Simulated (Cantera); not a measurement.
## Thermodynamics of sublimation and decomposition of ceramics, feed Si₃N₄ + C + H₂

Input: 1 mol Si₃N₄, a varied amount of C, 0.043 mol H₂, equilibrated at 0.0100 bar.

These are equilibrium values from Cantera (NASA tables, ideal gas, pure condensed phases), not measurements of a reactor. Candidate condensed phases: C, C₆H₆, C₇H₈, C₈H₁₈, Si, SiC, Si₃N₄; 105 gas species. Mutual solubility and eutectic melting of coexisting phases are not modelled. Rates play no part.

Stable condensed phases:

```
T in K \ n(C) in mol
          0.02 0.029 0.042 0.061 0.089  0.13  0.19  0.28
   2925      A     A     A     A     A     A     A     A
   2775      A     A     A     A     A     A     A     A
   2625      A     A     A     A     A     A     A     A
   2475      B     B     B     B     B     B     B     C
   2325      B     C     C     C     C     C     C     C
   2175      C     C     C     C     C     C     C     C
   2025      C     C     C     C     C     C     C     C
   1875      C     C     C     C     C     C     C     C
   1725      D     E     E     E     E     E     E     E
   1575      E     E     E     E     E     E     E     E
   1425      E     E     E     E     E     E     E     E
```

A: gas only; B: Si; C: Si + SiC; D: Si + SiC + Si₃N₄; E: SiC + Si₃N₄.
